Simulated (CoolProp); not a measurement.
A single-stage vapour-compression cycle with the fluid: evaporating at 312.15 K (dew point), condensing at 340.15 K (bubble point), superheat 8 K, subcooling 2 K, compressor efficiency 0.6, no pressure losses. The same conditions are run with several fluids, on thermodynamics alone (safety and materials aside).

Model: reference Helmholtz-energy equation of state of each fluid (n-heptane: Span 2003; diethyl ether: Thol 2014; R1234ze(E): Thol 2016; sulfur dioxide: Gao 2016; vinyl chloride: Thol 2022; R142b: Lemmon 2006), in CoolProp.

```json
[
 {"fluid": "n-heptane", "cooling COP": "?", "pressure ratio": "3.09", "discharge temperature (K)": "348.8", "refrigerating effect (kJ/kg)": "309", "volumetric capacity (kJ/m³)": "139"},
 {"fluid": "diethyl ether", "cooling COP": "?", "pressure ratio": "2.39", "discharge temperature (K)": "351.8", "refrigerating effect (kJ/kg)": "?", "volumetric capacity (kJ/m³)": "1060"},
 {"fluid": "R1234ze(E)", "cooling COP": "5.51", "pressure ratio": "2.02", "discharge temperature (K)": "353.9", "refrigerating effect (kJ/kg)": "125", "volumetric capacity (kJ/m³)": "4720"},
 {"fluid": "sulfur dioxide", "cooling COP": "5.92", "pressure ratio": "2.15", "discharge temperature (K)": "?", "refrigerating effect (kJ/kg)": "310", "volumetric capacity (kJ/m³)": "4980"},
 {"fluid": "vinyl chloride", "cooling COP": "5.98", "pressure ratio": "1.99", "discharge temperature (K)": "374.5", "refrigerating effect (kJ/kg)": "?", "volumetric capacity (kJ/m³)": "4180"},
 {"fluid": "R142b", "cooling COP": "5.85", "pressure ratio": "2.03", "discharge temperature (K)": "357.9", "refrigerating effect (kJ/kg)": "164", "volumetric capacity (kJ/m³)": "3530"}
]
```

Task: What belongs in the gaps?

Result: 
- n-heptane, cooling COP: 6.14
- diethyl ether, cooling COP: 6.07
- diethyl ether, refrigerating effect (kJ/kg): 305
- sulfur dioxide, discharge temperature (K): 402.0
- vinyl chloride, refrigerating effect (kJ/kg): 275
